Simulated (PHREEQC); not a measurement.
Part of a PHREEQC output (ion-association model, wateq4f.dat) (species under 1e-09 mol/kgw left out):

```
Initial solution 1.

-----------------------------Solution composition------------------------------

	Elements           Molality       Moles

	Ag                1.800e-02   1.800e-02
	N(5)              3.180e-01   3.180e-01

----------------------------Description of solution----------------------------

                                       pH  =   0.642      Charge balance
                                       pe  =   4.000
                        Activity of water  =   0.989
                 Ionic strength (mol/kgw)  =   3.169e-01
                       Mass of water (kg)  =   1.000e+00
                 Total alkalinity (eq/kg)  =  -3.000e-01
                       Temperature (°C)  =  83.00
                  Electrical balance (eq)  =   2.292e-11
 Percent error, 100*(Cat-|An|)/(Cat+|An|)  =   0.00
                               Iterations  =   8
                                  Total H  = 1.113124e+02
                                  Total O  = 5.646022e+01

----------------------------Distribution of species----------------------------

                                               Log       Log       Log    mole V
   Species          Molality    Activity  Molality  Activity     Gamma  cm³/mol

   H+              3.000e-01   2.280e-01    -0.523    -0.642    -0.119      0.00
   H2O             5.551e+01   9.892e-01     1.744    -0.005     0.000     18.58
Ag            1.800e-02
   Ag+             1.688e-02   1.188e-02    -1.773    -1.925    -0.153     (0)
   AgNO3           1.117e-03   1.202e-03    -2.952    -2.920     0.032     (0)
N(5)          3.180e-01
   NO3-            3.169e-01   1.972e-01    -0.499    -0.705    -0.206     (0)
   AgNO3           1.117e-03   1.202e-03    -2.952    -2.920     0.032     (0)

------------------------------Saturation indices-------------------------------

  Phase               SI** log IAP   log K(356 K,   1 atm)

  Ag2O            -13.91     -2.57   11.33  Ag2O
  AgMetal           4.57     -5.93  -10.50  Ag
  H2(g)            -9.28    -12.64   -3.36  H2
  H2O(g)           -0.26     -0.00    0.25  H2O
  O2(g)           -48.32    -51.43   -3.11  O2

**For a gas, SI = log10(fugacity). Fugacity = pressure * phi / 1 atm.
  For ideal gases, phi = 1.
```

What share of the Ag does its main species hold, and what mean charge does dissolved Ag carry?

Ag+ holds 94 % of the Ag; over all its species the charge per Ag is 0.94.

Precipitation was switched off in this run. Away from 25 °C the constants follow the database's enthalpies or fits; those with neither stay at their 25 °C values. Rows of some solids may be left out of the saturation table. The pe isn't typed and stays at its default of 4, so the indices of metals, sulfur and redox gases mean little. Solids whose constants lack an enthalpy keep their 25 °C log K in the table.
